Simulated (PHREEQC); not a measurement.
Model water analysis in mmol/kgw, 25 °C, pH 3.8: Na 124; K 0.248; Ca 5.54; Mg 4.39; Cl 54.3; S(6) 48.1; Sr 0.0326; Br 0.0709.

Cl is adjusted to close the charge balance.
Valence states are taken as typed.

All values are PHREEQC results (Pitzer model, pitzer.dat), not measurements.

Each row changes one thing in this solution. This is a speciation only: nothing precipitates in the calculation.

```csv
case,ionic strength (mol/kgw),HSO4- (mol/kgw),SI of Gypsum (CaSO4:2H2O),SI of Celestite (SrSO4)
as made,0.202,0.000230,-0.35,-0.50
Br from 0.0709 to 0.213 mmol/kgw,0.202,0.000230,-0.35,-0.50
temperature from 25 to 5 °C at the same typed pH,0.202,(withheld),(withheld),(withheld)
```

Complete the blanks.


- temperature from 25 to 5 °C at the same typed pH, HSO4- (mol/kgw): 0.000136
- temperature from 25 to 5 °C at the same typed pH, SI of Gypsum (CaSO4:2H2O): -0.28
- temperature from 25 to 5 °C at the same typed pH, SI of Celestite (SrSO4): -0.56

Away from 25 °C the constants follow the database's enthalpies or fits; those with neither stay at their 25 °C values.
